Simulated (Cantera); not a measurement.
Feed: 1 mol Si₃N₄, 0.018 mol CO₂, a varied amount of H₂, at 0.0100 bar.

Points: T (K) = 1023, 1173, 1323, 1473, 1623, 1773, 1923, 2073, 2223; n(H2) (mol) = 9.3, 12, 14, 17, 19, 21, 24, 26, 29, 31, 34, 36, 39.

Cantera's Mixture.equilibrate('TP', solver="vcs", rtol=1e-11, max_steps=5000) on the NASA tables stopped like this:

```
ERROR: FAILURE its = 5001!

*******************************************************************************
CanteraError thrown by MultiPhase::equilibrate:
VCS solver failed. Return code: -1
*******************************************************************************
```

Problem. What got this run through?

Solution. One answer among several that fit: The failure is numerical, not chemical. The same input converged with solver="gibbs", rtol=1e-10, max_steps=50000, and the result passed a check of the equilibrium conditions:
```
   1023        9.3  C(gr) + Si2N2O(s) + Si3N4(a)
   1023         12  C(gr) + Si2N2O(s) + Si3N4(a)
   1023         14  C(gr) + Si2N2O(s) + Si3N4(a)
   1023         17  C(gr) + Si2N2O(s) + Si3N4(a)
   1023         19  C(gr) + Si2N2O(s) + Si3N4(a)
   1023         21  C(gr) + Si2N2O(s) + Si3N4(a)
   1023         24  C(gr) + Si2N2O(s) + Si3N4(a)
   1023         26  Si2N2O(s) + Si3N4(a)
   1023         29  Si2N2O(s) + Si3N4(a)
   1023         31  Si2N2O(s) + Si3N4(a)
   1023         34  Si2N2O(s) + Si3N4(a)
   1023         36  Si2N2O(s) + Si3N4(a)
   1023         39  Si2N2O(s) + Si3N4(a)
   1173        9.3  SiC(b) + Si2N2O(s) + Si3N4(a)
   1173         12  SiC(b) + Si2N2O(s) + Si3N4(a)
   1173         14  SiC(b) + Si2N2O(s) + Si3N4(a)
   1173         17  SiC(b) + Si2N2O(s) + Si3N4(a)
   1173         19  SiC(b) + Si2N2O(s) + Si3N4(a)
   1173         21  SiC(b) + Si2N2O(s) + Si3N4(a)
   1173         24  SiC(b) + Si2N2O(s) + Si3N4(a)
   1173         26  SiC(b) + Si2N2O(s) + Si3N4(a)
   1173         29  SiC(b) + Si2N2O(s) + Si3N4(a)
   1173         31  SiC(b) + Si2N2O(s) + Si3N4(a)
   1173         34  SiC(b) + Si2N2O(s) + Si3N4(a)
   1173         36  SiC(b) + Si2N2O(s) + Si3N4(a)
   1173         39  SiC(b) + Si2N2O(s) + Si3N4(a)
   1323        9.3  SiC(b) + Si2N2O(s) + Si3N4(a)
   1323         12  SiC(b) + Si2N2O(s) + Si3N4(a)
   1323         14  SiC(b) + Si2N2O(s) + Si3N4(a)
   1323         17  SiC(b) + Si2N2O(s) + Si3N4(a)
   1323         19  SiC(b) + Si2N2O(s) + Si3N4(a)
   1323         21  SiC(b) + Si2N2O(s) + Si3N4(a)
   1323         24  SiC(b) + Si2N2O(s) + Si3N4(a)
   1323         26  SiC(b) + Si2N2O(s) + Si3N4(a)
   1323         29  SiC(b) + Si2N2O(s) + Si3N4(a)
   1323         31  SiC(b) + Si2N2O(s) + Si3N4(a)
   1323         34  SiC(b) + Si2N2O(s) + Si3N4(a)
   1323         36  SiC(b) + Si2N2O(s) + Si3N4(a)
   1323         39  SiC(b) + Si2N2O(s) + Si3N4(a)
   1473        9.3  Si(cr) + SiC(b) + Si2N2O(s) + Si3N4(a)
   1473         12  Si(cr) + SiC(b) + Si2N2O(s) + Si3N4(a)
   1473         14  Si(cr) + SiC(b) + Si2N2O(s) + Si3N4(a)
   1473         17  Si(cr) + SiC(b) + Si2N2O(s) + Si3N4(a)
   1473         19  Si(cr) + SiC(b) + Si2N2O(s) + Si3N4(a)
   1473         21  Si(cr) + SiC(b) + Si2N2O(s) + Si3N4(a)
   1473         24  Si(cr) + SiC(b) + Si2N2O(s) + Si3N4(a)
   1473         26  Si(cr) + SiC(b) + Si2N2O(s) + Si3N4(a)
   1473         29  Si(cr) + SiC(b) + Si2N2O(s) + Si3N4(a)
   1473         31  Si(cr) + SiC(b) + Si2N2O(s) + Si3N4(a)
   1473         34  Si(cr) + SiC(b) + Si2N2O(s) + Si3N4(a)
   1473         36  Si(cr) + SiC(b) + Si2N2O(s) + Si3N4(a)
   1473         39  Si(cr) + SiC(b) + Si2N2O(s) + Si3N4(a)
   1623        9.3  Si(cr) + SiC(b) + Si2N2O(s) + Si3N4(a)
   1623         12  Si(cr) + SiC(b) + Si2N2O(s) + Si3N4(a)
   1623         14  Si(cr) + SiC(b) + Si2N2O(s) + Si3N4(a)
   1623         17  Si(cr) + SiC(b) + Si2N2O(s) + Si3N4(a)
   1623         19  Si(cr) + SiC(b) + Si2N2O(s) + Si3N4(a)
   1623         21  Si(cr) + SiC(b) + Si2N2O(s) + Si3N4(a)
   1623         24  Si(cr) + SiC(b) + Si2N2O(s) + Si3N4(a)
   1623         26  Si(cr) + SiC(b) + Si3N4(a)
   1623         29  Si(cr) + SiC(b) + Si3N4(a)
   1623         31  Si(cr) + SiC(b) + Si3N4(a)
   1623         34  Si(cr) + SiC(b) + Si3N4(a)
   1623         36  Si(cr) + SiC(b) + Si3N4(a)
   1623         39  Si(cr) + SiC(b) + Si3N4(a)
   1773        9.3  Si(L) + SiC(b)
   1773         12  Si(L) + SiC(b)
   1773         14  Si(L) + SiC(b)
   1773         17  Si(L) + SiC(b)
   1773         19  Si(L) + SiC(b)
   1773         21  Si(L) + SiC(b)
   1773         24  Si(L) + SiC(b)
   1773         26  Si(L) + SiC(b)
   1773         29  Si(L) + SiC(b)
   1773         31  Si(L) + SiC(b)
   1773         34  Si(L) + SiC(b)
   1773         36  Si(L) + SiC(b)
   1773         39  Si(L) + SiC(b)
   1923        9.3  Si(L) + SiC(b)
   1923         12  Si(L) + SiC(b)
   1923         14  Si(L) + SiC(b)
   1923         17  Si(L) + SiC(b)
   1923         19  Si(L) + SiC(b)
   1923         21  Si(L) + SiC(b)
   1923         24  Si(L) + SiC(b)
   1923         26  Si(L) + SiC(b)
   1923         29  Si(L) + SiC(b)
   1923         31  Si(L) + SiC(b)
   1923         34  Si(L) + SiC(b)
   1923         36  Si(L) + SiC(b)
   1923         39  Si(L) + SiC(b)
   2073        9.3  Si(L)
   2073         12  Si(L)
   2073         14  Si(L)
   2073         17  Si(L)
   2073         19  Si(L)
   2073         21  Si(L)
   2073         24  Si(L)
   2073         26  Si(L)
   2073         29  Si(L)
   2073         31  Si(L)
   2073         34  Si(L)
   2073         36  Si(L)
   2073         39  Si(L)
   2223        9.3  Si(L)
   2223         12  Si(L)
   2223         14  Si(L)
   2223         17  Si(L)
   2223         19  Si(L)
   2223         21  Si(L)
   2223         24  Si(L)
   2223         26  Si(L)
   2223         29  Si(L)
   2223         31  Si(L)
   2223         34  Si(L)
   2223         36  Si(L)
   2223         39  Si(L)
```

The gas is ideal and each condensed phase is pure. Mutual solubility and eutectic melting of coexisting phases are not modelled.
